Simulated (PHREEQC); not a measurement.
Part of a PHREEQC output (ion-association model, phreeqc.dat) (species under 1e-09 mol/kgw left out):

```
Initial solution 1.

-----------------------------Solution composition------------------------------

	Elements           Molality       Moles

	C(4)              2.900e-03   2.900e-03
	N(-3)             2.000e-03   2.000e-03
	Na                2.900e-03   2.900e-03

----------------------------Description of solution----------------------------

                                       pH  =   8.582      Charge balance
                                       pe  =   4.000
    Specific Conductance (µS/cm,  85°C)  = 822
                        Density (g/cm³)  =   0.96877
                               Volume (L)  =   1.03253
                        Activity of water  =   1.000
                 Ionic strength (mol/kgw)  =   3.204e-03
                       Mass of water (kg)  =   1.000e+00
                 Total alkalinity (eq/kg)  =   4.900e-03
                       Total CO2 (mol/kg)  =   2.900e-03
                       Temperature (°C)  =  85.00
                  Electrical balance (eq)  =  -4.596e-14
 Percent error, 100*(Cat-|An|)/(Cat+|An|)  =  -0.00
                               Iterations  =   6
                                  Total H  = 1.110216e+02
                                  Total O  = 5.551503e+01

----------------------------Distribution of species----------------------------

                                               Log       Log       Log    mole V
   Species          Molality    Activity  Molality  Activity     Gamma  cm³/mol

   OH-             1.314e-04   1.224e-04    -3.882    -3.912    -0.031     -4.87
   H+              2.790e-09   2.616e-09    -8.554    -8.582    -0.028      0.00
   H2O             5.551e+01   9.999e-01     1.744    -0.000     0.000     18.60
C(4)          2.900e-03
   HCO3-           2.739e-03   2.558e-03    -2.562    -2.592    -0.030     25.40
   CO3-2           9.548e-05   7.267e-05    -4.020    -4.139    -0.119    -10.06
   NaCO3-          4.792e-05   4.468e-05    -4.320    -4.350    -0.030     -1.34
   CO2             1.521e-05   1.522e-05    -4.818    -4.817     0.000     37.74
   NaHCO3          2.880e-06   2.882e-06    -5.541    -5.540     0.000      1.80
N(-3)         2.000e-03
   NH3             1.740e-03   1.742e-03    -2.759    -2.759     0.000     24.17
   NH4+            2.595e-04   2.415e-04    -3.586    -3.617    -0.031     17.79
Na            2.900e-03
   Na+             2.849e-03   2.659e-03    -2.545    -2.575    -0.030      0.18
   NaCO3-          4.792e-05   4.468e-05    -4.320    -4.350    -0.030     -1.34
   NaHCO3          2.880e-06   2.882e-06    -5.541    -5.540     0.000      1.80

------------------------------Saturation indices-------------------------------

  Phase               SI** log IAP   log K(358 K,   1 atm)

  CO2(g)           -2.90     -4.82   -1.92  CO2
  H2(g)           -25.41    -28.53   -3.12  H2
  H2O(g)           -0.25     -0.00    0.25  H2O
  NH3(g)           -3.55     -2.76    0.79  NH3
  O2(g)           -16.09    -19.20   -3.11  O2

**For a gas, SI = log10(fugacity). Fugacity = pressure * phi / 1 atm.
  For ideal gases, phi = 1.
```

### Question
What share of the Na does its main species hold, and what mean charge does dissolved Na carry?

### Answer
Na+ holds 98 % of the Na; over all its species the charge per Na is 0.97.

No solid was allowed to form. Constants without temperature data keep their 25 °C values here. Rows of some solids may be left out of the saturation table. The pe isn't typed and stays at its default of 4, so the indices of metals, sulfur and redox gases mean little. Solids whose constants lack an enthalpy keep their 25 °C log K in the table.
